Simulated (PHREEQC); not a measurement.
PHREEQC input (ion-association model, wateq4f.dat):

```
SOLUTION 1
  temp 20
  units mmol/kgw
  pH 7 charge
  S(6) 43.5
  Cs 87
END
```

Output:

```
Initial solution 1.

-----------------------------Solution composition------------------------------

	Elements           Molality       Moles

	Cs                8.700e-02   8.700e-02
	S(6)              4.350e-02   4.350e-02

----------------------------Description of solution----------------------------

                                       pH  =   7.254      Charge balance
                                       pe  =   4.000
                        Activity of water  =   0.998
                 Ionic strength (mol/kgw)  =   1.305e-01
                       Mass of water (kg)  =   1.000e+00
                 Total alkalinity (eq/kg)  =  -1.365e-17
                       Temperature (°C)  =  20.00
                  Electrical balance (eq)  =   2.082e-15
 Percent error, 100*(Cat-|An|)/(Cat+|An|)  =   0.00
                               Iterations  =   4
                                  Total H  = 1.110124e+02
                                  Total O  = 5.568022e+01

----------------------------Distribution of species----------------------------

                                               Log       Log       Log    mole V
   Species          Molality    Activity  Molality  Activity     Gamma  cm³/mol

   OH-             1.638e-07   1.217e-07    -6.786    -6.915    -0.129     (0)
   H+              6.825e-08   5.567e-08    -7.166    -7.254    -0.088      0.00
   H2O             5.551e+01   9.978e-01     1.744    -0.001     0.000     18.05
Cs            8.700e-02
   Cs+             8.700e-02   6.685e-02    -1.060    -1.175    -0.114     (0)
H(0)          4.479e-26
   H2              2.240e-26   2.308e-26   -25.650   -25.637     0.013     (0)
O(0)          0.000e+00
   O2              0.000e+00   0.000e+00   -42.763   -42.750     0.013     (0)
S(6)          4.350e-02
   SO4-2           4.350e-02   1.493e-02    -1.362    -1.826    -0.464     (0)
   HSO4-           9.559e-08   7.264e-08    -7.020    -7.139    -0.119     (0)

------------------------------Saturation indices-------------------------------

  Phase               SI** log IAP   log K(293 K,   1 atm)

  H2(g)           -22.51    -25.64   -3.13  H2
  H2O(g)           -1.64     -0.00    1.64  H2O
  O2(g)           -39.90    -42.75   -2.85  O2

**For a gas, SI = log10(fugacity). Fugacity = pressure * phi / 1 atm.
  For ideal gases, phi = 1.
```

This is a speciation only: nothing precipitates in the calculation. Rows of some solids may be left out of the saturation table. The pe isn't typed and stays at its default of 4, so the indices of metals, sulfur and redox gases mean little.
